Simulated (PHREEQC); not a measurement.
Part of a PHREEQC output (ion-association model, phreeqc.dat) (species under 1e-09 mol/kgw left out):

```
Initial solution 1.

-----------------------------Solution composition------------------------------

	Elements           Molality       Moles

	Cl                1.661e-01   1.661e-01
	Cu(2)             5.400e-04   5.400e-04
	Fe(3)             5.500e-02   5.500e-02
	S(6)              2.200e-01   2.200e-01

----------------------------Description of solution----------------------------

                                       pH  =   0.739      Charge balance
                                       pe  =   4.000
    Specific Conductance (µS/cm,  83°C)  = 195485
                        Density (g/cm³)  =   0.98980
                               Volume (L)  =   1.04120
                        Activity of water  =   0.989
                 Ionic strength (mol/kgw)  =   3.953e-01
                       Mass of water (kg)  =   1.000e+00
                 Total alkalinity (eq/kg)  =  -5.500e-01
                       Temperature (°C)  =  83.00
                  Electrical balance (eq)  =  -1.070e-13
 Percent error, 100*(Cat-|An|)/(Cat+|An|)  =  -0.00
                               Iterations  =  13
                                  Total H  = 1.114536e+02
                                  Total O  = 5.638678e+01

----------------------------Distribution of species----------------------------

                                               Log       Log       Log    mole V
   Species          Molality    Activity  Molality  Activity     Gamma  cm³/mol

   H+              2.424e-01   1.822e-01    -0.616    -0.739    -0.124      0.00
   H2O             5.551e+01   9.893e-01     1.744    -0.005     0.000     18.58
Cl            1.661e-01
   Cl-             1.531e-01   9.719e-02    -0.815    -1.012    -0.197     18.13
   FeCl+2          1.206e-02   2.403e-03    -1.919    -2.619    -0.701     (0)
   FeCl2+          3.350e-04   2.238e-04    -3.475    -3.650    -0.175     (0)
   CuCl+           2.550e-04   1.626e-04    -3.593    -3.789    -0.195     -6.06
   CuCl2           1.310e-05   1.435e-05    -4.883    -4.843     0.040     67.73
   FeCl3           1.986e-06   2.175e-06    -5.702    -5.662     0.040     (0)
   CuCl3-          1.834e-08   1.170e-08    -7.737    -7.932    -0.195     (0)
Cu(2)         5.400e-04
   CuCl+           2.550e-04   1.626e-04    -3.593    -3.789    -0.195     -6.06
   Cu+2            2.490e-04   5.769e-05    -3.604    -4.239    -0.635    -26.67
   CuSO4           2.291e-05   2.510e-05    -4.640    -4.600     0.040     17.03
   CuCl2           1.310e-05   1.435e-05    -4.883    -4.843     0.040     67.73
   CuCl3-          1.834e-08   1.170e-08    -7.737    -7.932    -0.195     (0)
Fe(3)         5.500e-02
   FeHSO4+2        2.638e-02   6.396e-03    -1.579    -2.194    -0.615     (0)
   FeSO4+          1.287e-02   8.598e-03    -1.890    -2.066    -0.175     (0)
   FeCl+2          1.206e-02   2.403e-03    -1.919    -2.619    -0.701     (0)
   Fe+3            2.294e-03   1.757e-04    -2.639    -3.755    -1.116     (0)
   FeOH+2          5.390e-04   1.074e-04    -3.268    -3.969    -0.701     (0)
   Fe(SO4)2-       4.938e-04   3.465e-04    -3.306    -3.460    -0.154     (0)
   FeCl2+          3.350e-04   2.238e-04    -3.475    -3.650    -0.175     (0)
   Fe2(OH)2+4      1.208e-05   4.174e-08    -4.918    -7.379    -2.462     (0)
   FeCl3           1.986e-06   2.175e-06    -5.702    -5.662     0.040     (0)
   Fe(OH)2+        1.794e-06   1.218e-06    -5.746    -5.914    -0.168     (0)
S(6)          2.200e-01
   HSO4-           1.718e-01   1.206e-01    -0.765    -0.919    -0.154     42.13
   FeHSO4+2        2.638e-02   6.396e-03    -1.579    -2.194    -0.615     (0)
   FeSO4+          1.287e-02   8.598e-03    -1.890    -2.066    -0.175     (0)
   SO4-2           7.931e-03   1.524e-03    -2.101    -2.817    -0.716     18.68
   Fe(SO4)2-       4.938e-04   3.465e-04    -3.306    -3.460    -0.154     (0)
   CuSO4           2.291e-05   2.510e-05    -4.640    -4.600     0.040     17.03

------------------------------Saturation indices-------------------------------

  Phase               SI** log IAP   log K(356 K,   1 atm)

  Fe(OH)3(a)       -6.44     -1.55    4.89  Fe(OH)3
  Goethite          1.18     -1.55   -2.73  FeOOH
  H2(g)            -9.71    -12.84   -3.13  H2
  H2O(g)           -0.29     -0.00    0.28  H2O
  Hematite          4.60     -3.09   -7.69  Fe2O3
  O2(g)           -47.93    -51.04   -3.11  O2

**For a gas, SI = log10(fugacity). Fugacity = pressure * phi / 1 atm.
  For ideal gases, phi = 1.
```

Q: What share of the S does its main species hold, and what mean charge does dissolved S carry?

A: HSO4- holds 78 % of the S; over all its species the charge per S is -0.56.

No solid was allowed to form. The solution is supersaturated, for example in Hematite (slow to form), Goethite (slow to form), so a real one may precipitate; this is no full list. Species that the database lacks are ignored. Constants without temperature data keep their 25 °C values here. Rows of some solids may be left out of the saturation table. The pe isn't typed and stays at its default of 4, so the indices of metals, sulfur and redox gases mean little. The printed conductance leaves out ions that have no diffusion coefficient in the database. Solids whose constants lack an enthalpy keep their 25 °C log K in the table.
